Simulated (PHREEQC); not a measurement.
PHREEQC input (ion-association model, wateq4f.dat):

```
SOLUTION_MASTER_SPECIES
  Tma  Tma+  0  Tma  74.145  # tetramethylammonium, taken as a free cation
SOLUTION_SPECIES
  Tma+ = Tma+
    -log_k 0
    -gamma 4.0 0
SOLUTION 1
  temp 44
  units mol/kgw
  pH 7 charge
  F 0.16431
  Tma 0.00011
  Si 0.0057
  N(-3) 0.0114
END
```

Output (species under 1e-10 mol/kgw left out):

```
Initial solution 1.

-----------------------------Solution composition------------------------------

	Elements           Molality       Moles

	F                 1.643e-01   1.643e-01
	N(-3)             1.140e-02   1.140e-02
	Si                5.700e-03   5.700e-03
	Tma               1.100e-04   1.100e-04

----------------------------Description of solution----------------------------

                                       pH  =   2.096      Charge balance
                                       pe  =   4.000
                        Activity of water  =   0.998
                 Ionic strength (mol/kgw)  =   2.636e-02
                       Mass of water (kg)  =   1.000e+00
                 Total alkalinity (eq/kg)  =  -1.528e-01
                       Temperature (°C)  =  44.00
                  Electrical balance (eq)  =  -1.247e-12
 Percent error, 100*(Cat-|An|)/(Cat+|An|)  =  -0.00
                               Iterations  =  13
                                  Total H  = 1.111880e+02
                                  Total O  = 5.550622e+01

----------------------------Distribution of species----------------------------

                                               Log       Log       Log    mole V
   Species          Molality    Activity  Molality  Activity     Gamma  cm³/mol

   H+              9.152e-03   8.012e-03    -2.038    -2.096    -0.058      0.00
   H2O             5.551e+01   9.976e-01     1.744    -0.001     0.000     18.19
F             1.643e-01
   HF              9.492e-02   9.550e-02    -1.023    -1.020     0.003     (0)
   H2F2            1.162e-02   1.169e-02    -1.935    -1.932     0.003     (0)
   F-              6.582e-03   5.574e-03    -2.182    -2.254    -0.072     (0)
   SiF6-2          5.700e-03   3.059e-03    -2.244    -2.514    -0.270     (0)
   HF2-            2.680e-03   2.270e-03    -2.572    -2.644    -0.072     (0)
N(-3)         1.140e-02
   NH4+            1.140e-02   9.712e-03    -1.943    -2.013    -0.070     (0)
   NH3             2.431e-09   2.431e-09    -8.614    -8.614     0.000     (0)
Si            5.700e-03
   SiF6-2          5.700e-03   3.059e-03    -2.244    -2.514    -0.270     (0)
Tma           1.100e-04
   Tma+            1.100e-04   9.350e-05    -3.959    -4.029    -0.071     (0)

------------------------------Saturation indices-------------------------------

  Phase               SI** log IAP   log K(317 K,   1 atm)

  Chalcedony       -6.73    -10.07   -3.34  SiO2
  Cristobalite     -6.73    -10.07   -3.35  SiO2
  H2(g)           -12.19    -15.42   -3.23  H2
  H2O(g)           -1.05     -0.00    1.05  H2O
  NH3(g)          -10.03     -8.61    1.41  NH3
  O2(g)           -52.77    -55.78   -3.00  O2
  Quartz           -6.36    -10.07   -3.72  SiO2
  Silicagel        -7.25    -10.07   -2.82  SiO2
  SiO2(a)          -7.51    -10.07   -2.56  SiO2

**For a gas, SI = log10(fugacity). Fugacity = pressure * phi / 1 atm.
  For ideal gases, phi = 1.
```

This is a speciation only: nothing precipitates in the calculation. Complexes and solids missing from the database can't appear. (CH3)4N+ isn't in the database: it is added as a free cation with an ion size of 4 Å. wateq4f.dat counts part of the HF as a dimer, H2F2, which phreeqc.dat doesn't know; its constant is uncertain. Away from 25 °C the constants follow the database's enthalpies or fits; those with neither stay at their 25 °C values. SiF6-2 is the database's only silicon fluoride. Rows of some solids may be left out of the saturation table. The pe isn't typed and stays at its default of 4, so the indices of metals, sulfur and redox gases mean little. Solids whose constants lack an enthalpy keep their 25 °C log K in the table.
